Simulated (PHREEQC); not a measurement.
Part of a PHREEQC output (Pitzer model, pitzer.dat) (species under 1e-09 mol/kgw left out):

```
Initial solution 1.

-----------------------------Solution composition------------------------------

	Elements           Molality       Moles

	C(4)              5.300e-01   5.300e-01
	Cl                1.100e+00   1.100e+00
	Na                1.630e+00   1.630e+00

----------------------------Description of solution----------------------------

                                       pH  =   7.501      Charge balance
                                       pe  =   4.000
    Specific Conductance (µS/cm,  77°C)  = 242353
                        Density (g/cm³)  =   1.04071
                               Volume (L)  =   1.06526
                        Activity of water  =   0.948
                 Ionic strength (mol/kgw)  =   1.640e+00
                       Mass of water (kg)  =   1.000e+00
                 Total alkalinity (eq/kg)  =   5.300e-01
                       Total CO2 (mol/kg)  =   5.300e-01
                       Temperature (°C)  =  77.00
                  Electrical balance (eq)  =  -5.205e-09
 Percent error, 100*(Cat-|An|)/(Cat+|An|)  =  -0.00
                               Iterations  =  13
                         Gamma iterations  =   4
                      Osmotic coefficient  =   0.91185
                         Density of water  =   0.97363
                                  Total H  = 1.115217e+02
                                  Total O  = 5.708583e+01

----------------------------Distribution of species----------------------------

                                                    MacInnes  MacInnes
                                MacInnes       Log       Log       Log    mole V
   Species          Molality    Activity  Molality  Activity     Gamma  cm³/mol

   OH-             1.315e-05   6.760e-06    -4.881    -5.170    -0.289     -0.78
   H+              3.893e-08   3.157e-08    -7.410    -7.501    -0.091      0.00
   H2O             5.551e+01   9.479e-01     1.744    -0.023     0.000     18.50
C(4)          5.300e-01
   HCO3-           5.092e-01   1.957e-01    -0.293    -0.708    -0.415     29.15
   CO2             1.040e-02   1.355e-02    -1.983    -1.868     0.115     37.20
   CO3-2           1.038e-02   4.539e-04    -1.984    -3.343    -1.359      1.88
Cl            1.100e+00
   Cl-             1.100e+00   6.336e-01     0.041    -0.198    -0.240     19.17
Na            1.630e+00
   Na+             1.630e+00   1.066e+00     0.212     0.028    -0.184      1.13

------------------------------Saturation indices-------------------------------

  Phase               SI** log IAP   log K(350 K,   1 atm)

  CO2(g)            0.02     -1.87   -1.88  CO2
  H2O(g)           -0.41     -0.02    0.39  H2O
  Halite           -1.78     -0.17    1.61  NaCl
  Nahcolite        -0.07    -10.82  -10.74  NaHCO3
  Natron           -2.69     -3.52   -0.82  Na2CO3:10H2O
  Trona            -2.77    -14.15  -11.38  Na3H(CO3)2:2H2O

**For a gas, SI = log10(fugacity). Fugacity = pressure * phi / 1 atm.
  For ideal gases, phi = 1.
```

Q: What share of the C does its main species hold, and what mean charge does dissolved C carry?

A: HCO3- holds 96 % of the C; over all its species the charge per C is -1.00.

No solid was allowed to form. In brines, pH and single-ion activities rest on the MacInnes convention. At this temperature some constants are extrapolated from 25 °C, and those without enthalpy data are left unchanged. Rows of some solids may be left out of the saturation table. The pe isn't typed and stays at its default of 4, so the indices of metals, sulfur and redox gases mean little. Solids whose constants lack an enthalpy keep their 25 °C log K in the table.
